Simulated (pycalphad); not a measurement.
# Phase fields of V-Zr as a text map

CALPHAD calculation (pycalphad, COST 507 light-alloy database (1999)), 1 atm. The database dates from 1999; later assessments differ in places, in temperatures and in the compounds included. Kinetics are ignored, which matters at the lower temperatures.

Columns run from 0.2 at.% Zr, then 2 to 98 at.% in steps of 2, to 99.8 at.%; rows are temperatures in °C.

```
 1969 aaaaaaaaaaaaaaaaaaaaaaaaaaaaaaaaaaaaaaaaaaaaaaaaaaa
 1905 baaaaaaaaaaaaaaaaaaaaaaaaaaaaaaaaaaaaaaaaaaaaaaaaaa
 1842 cbbaaaaaaaaaaaaaaaaaaaaaaaaaaaaaaaaaaaaaaaaaaaaaaac
 1779 ccbbbbaaaaaaaaaaaaaaaaaaaaaaaaaaaaaaaaaaaaaaaaabbcc
 1715 ccbbbbbbbaaaaaaaaaaaaaaaaaaaaaaaaaaaaaaaaaaaabbbccc
 1652 ccbbbbbbbbbbaaaaaaaaaaaaaaaaaaaaaaaaaaaaaabbbbbbccc
 1589 ccbbbbbbbbbbbbbaaaaaaaaaaaaaaaaaaaaaaaaabbbbbbbcccc
 1525 cccbbbbbbbbbbbbbbbaaaaaaaaaaaaaaaaaaabbbbbbbbbccccc
 1462 cccbbbbbbbbbbbbbbbbbaaaaaaaaaaaaaaabbbbbbbbbbcccccc
 1399 cccbbbbbbbbbbbbbbbbbbbaaaaaaaaaaabbbbbbbbbbbccccccc
 1335 cccbbbbbbbbbbbbbbbbbbbbbaaaaaaabbbbbbbbbbbbbccccccc
 1272 cccddddddddddddddeeeeeeeeeaaabbbbbbbbbbbbbbcccccccc
 1209 ccdddddddddddddddddddddddddddddddddddddddddcccccccc
 1145 ccddddddddddddddddddddddddddddddddddddddddddccccccc
 1082 ccddddddddddddddddddddddddddddddddddddddddddccccccc
 1019 ccdddddddddddddddddddddddddddddddddddddddddddcccccc
  955 cddddddddddddddddddddddddddddddddddddddddddddcccccc
  892 cdddddddddddddddddddddddddddddddddddddddddddddccccc
  829 cddddddddddddddddddddddddddddddddddddddddddddddccff
  765 cddddddddddddddddggggggggggggggggggggggggggggggggff
  702 cddddddddddddddddggggggggggggggggggggggggggggggggff
  639 cddddddddddddddddgggggggggggggggggggggggggggggggggf
  575 cddddddddddddddddgggggggggggggggggggggggggggggggggf
  512 dddddddddddddddddgggggggggggggggggggggggggggggggggf
  449 dddddddddddddddddgggggggggggggggggggggggggggggggggf
  385 dddddddddddddddddgggggggggggggggggggggggggggggggggf
  322 dddddddddddddddddgggggggggggggggggggggggggggggggggg
  259 dddddddddddddddddgggggggggggggggggggggggggggggggggg
```

Key: a = LIQUID; b = BCC_A2 + LIQUID; c = BCC_A2; d = BCC_A2 + V2ZR; e = LIQUID + V2ZR; f = HCP_A3; g = HCP_A3 + V2ZR.

Database names, with the compositions (at.%) that they take in these runs: V2ZR: V 67 Zr 33. BCC_A2 is bcc; HCP_A3 is hcp.
